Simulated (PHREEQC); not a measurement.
Part of a PHREEQC output (Pitzer model, pitzer.dat) (species under 1e-09 mol/kgw left out):

```
Initial solution 1.

-----------------------------Solution composition------------------------------

	Elements           Molality       Moles

	Cl                7.800e+00   7.800e+00
	Mg                3.900e+00   3.900e+00
	Na                4.200e-01   4.200e-01
	S(6)              6.300e-01   6.300e-01

----------------------------Description of solution----------------------------

                                       pH  =  -1.471      Charge balance
                                       pe  =   4.000
    Specific Conductance (µS/cm,  35°C)  = 191383
                        Density (g/cm³)  =   1.26989
                               Volume (L)  =   1.13581
                        Activity of water  =   0.550
                 Ionic strength (mol/kgw)  =   1.280e+01
                       Mass of water (kg)  =   1.000e+00
                 Total alkalinity (eq/kg)  =  -8.400e-01
                       Temperature (°C)  =  35.00
                  Electrical balance (eq)  =   7.863e-11
 Percent error, 100*(Cat-|An|)/(Cat+|An|)  =   0.00
                               Iterations  =  28
                         Gamma iterations  =   7
                      Osmotic coefficient  =   2.51562
                         Density of water  =   0.99403
                                  Total H  = 1.118524e+02
                                  Total O  = 5.802622e+01

----------------------------Distribution of species----------------------------

                                                    MacInnes  MacInnes
                                MacInnes       Log       Log       Log    mole V
   Species          Molality    Activity  Molality  Activity     Gamma  cm³/mol

   H+              4.454e-01   2.959e+01    -0.351     1.471     1.822      0.00
   H2O             5.551e+01   5.499e-01     1.744    -0.260     0.000     18.12
Cl            7.800e+00
   Cl-             7.800e+00   6.220e+00     0.892     0.794    -0.098     20.91
Mg            3.900e+00
   Mg+2            3.900e+00   1.000e+03     0.591     3.112     2.521    -15.10
Na            4.200e-01
   Na+             4.200e-01   3.924e+00    -0.377     0.594     0.971      2.47
S(6)          6.300e-01
   HSO4-           3.946e-01   6.910e-01    -0.404    -0.161     0.243     43.04
   SO4-2           2.354e-01   1.848e-04    -0.628    -3.733    -3.105     32.09

------------------------------Saturation indices-------------------------------

  Phase               SI** log IAP   log K(308 K,   1 atm)

  Bischofite       -1.33      3.14    4.47  MgCl2:6H2O
  Brucite         -16.94    -27.71  -10.76  Mg(OH)2
  Epsomite         -0.66     -2.44   -1.78  MgSO4:7H2O
  H2O(g)           -1.51     -0.26    1.26  H2O
  Halite           -0.21      1.39    1.60  NaCl
  Hexahydrite      -0.58     -2.18   -1.60  MgSO4:6H2O
  Kieserite        -0.43     -0.88   -0.45  MgSO4:H2O
  Leonhardite      -0.77     -1.66   -0.89  MgSO4:4H2O
  MgCl2_2H2O       -9.57      4.18   13.75  MgCl2:2H2O
  MgCl2_4H2O       -3.12      3.66    6.78  MgCl2:4H2O
  Mirabilite       -4.30     -5.14   -0.84  Na2SO4:10H2O
  Pentahydrite     -0.64     -1.92   -1.28  MgSO4:5H2O
  Thenardite       -2.20     -2.55   -0.35  Na2SO4

**For a gas, SI = log10(fugacity). Fugacity = pressure * phi / 1 atm.
  For ideal gases, phi = 1.
```

Task: What share of the S does its main species hold, and what mean charge does dissolved S carry?

Result: HSO4- holds 63 % of the S; over all its species the charge per S is -1.37.

Precipitation was switched off in this run. Complexes and solids missing from the database can't appear. In brines, pH and single-ion activities rest on the MacInnes convention. Rows of some solids may be left out of the saturation table. The pe isn't typed and stays at its default of 4, so the indices of metals, sulfur and redox gases mean little. Solids whose constants lack an enthalpy keep their 25 °C log K in the table.
